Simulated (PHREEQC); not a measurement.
0.01 g of hydrous ferric oxide (600 m²/g; 0.2 weak and 0.005 strong sites per Fe, Dzombak-Morel constants, diffuse double layer) in 1 kg of water with 0.1 mol/kgw of an inert sodium salt and 4.1e-05 mol/kgw NaF, 2.9e-05 mol/kgw PbCl2 and 3.5e-06 mol/kgw BaCl2, at 25 °C; the pH is set by adding NaOH or the inert anion's acid. Oxygen is held at 0.21 atm. No CO2 enters from the air. Precipitation was switched off in this run.

Computed with PHREEQC (ion-association model, wateq4f.dat).

```json
[
 {"pH": "3", "F sorbed (%)": "5.5", "Pb sorbed (%)": "0.0", "Ba sorbed (%)": "0.0"},
 {"pH": "3.5", "F sorbed (%)": "7.2", "Pb sorbed (%)": "0.4", "Ba sorbed (%)": "0.0"},
 {"pH": "4", "F sorbed (%)": "7.5", "Pb sorbed (%)": "1.3", "Ba sorbed (%)": "0.0"},
 {"pH": "4.5", "F sorbed (%)": "?", "Pb sorbed (%)": "1.9", "Ba sorbed (%)": "0.0"},
 {"pH": "5", "F sorbed (%)": "5.0", "Pb sorbed (%)": "2.4", "Ba sorbed (%)": "0.0"},
 {"pH": "5.5", "F sorbed (%)": "3.3", "Pb sorbed (%)": "?", "Ba sorbed (%)": "0.0"},
 {"pH": "6", "F sorbed (%)": "2.2", "Pb sorbed (%)": "16.6", "Ba sorbed (%)": "0.0"},
 {"pH": "6.5", "F sorbed (%)": "1.6", "Pb sorbed (%)": "32.2", "Ba sorbed (%)": "0.0"},
 {"pH": "7", "F sorbed (%)": "?", "Pb sorbed (%)": "43.3", "Ba sorbed (%)": "0.0"},
 {"pH": "7.5", "F sorbed (%)": "?", "Pb sorbed (%)": "49.2", "Ba sorbed (%)": "0.0"},
 {"pH": "8", "F sorbed (%)": "?", "Pb sorbed (%)": "50.9", "Ba sorbed (%)": "0.0"},
 {"pH": "8.5", "F sorbed (%)": "0.1", "Pb sorbed (%)": "?", "Ba sorbed (%)": "0.0"},
 {"pH": "9", "F sorbed (%)": "0.0", "Pb sorbed (%)": "47.9", "Ba sorbed (%)": "0.0"}
]
```

**Question.** Complete the blanks.

**Answer.** 
- 4.5, F sorbed (%): 6.6
- 5.5, Pb sorbed (%): 5.3
- 7, F sorbed (%): 1.0
- 7.5, F sorbed (%): 0.5
- 8, F sorbed (%): 0.2
- 8.5, Pb sorbed (%): 50.1

The oxide is taken as insoluble; below pH 4 it would dissolve.
